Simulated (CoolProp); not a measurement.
A single-stage vapour-compression cycle with the fluid: evaporating at 197.15 K (dew point), condensing at 228.15 K (bubble point), superheat 10 K, subcooling 8 K, compressor efficiency 0.6, no pressure losses. The same conditions are run with several fluids, on thermodynamics alone (safety and materials aside).

Model: reference Helmholtz-energy equation of state of each fluid (carbonyl sulfide: Lemmon 2006; ethylene: Smukala 2000; R143a: Lemmon and Jacobsen 2000; R13: Platzer 1990; CH3F (R41): Lemmon 2006; CHF3 (R23): Penoncello 2003), in CoolProp. The equations of Platzer and Polt are older, rougher fits.

```csv
fluid,cooling COP,pressure ratio,discharge temperature (K),refrigerating effect (kJ/kg),volumetric capacity (kJ/m³)
carbonyl sulfide,3.34,[?],344.5,[?],274
ethylene,[?],3.08,[?],392,2790
R143a,[?],5.48,286.2,223,227
R13,[?],3.76,277.8,131,[?]
CH3F (R41),3.29,4.12,334.2,448,1060
CHF3 (R23),3.35,4.12,303.7,[?],1270
```

Question: What belongs in the gaps?

Answer: 
- carbonyl sulfide, pressure ratio: 5.00
- carbonyl sulfide, refrigerating effect (kJ/kg): 305
- ethylene, cooling COP: 3.26
- ethylene, discharge temperature (K): 298.4
- R143a, cooling COP: 3.50
- R13, cooling COP: 3.44
- R13, volumetric capacity (kJ/m³): 1110
- CHF3 (R23), refrigerating effect (kJ/kg): 212
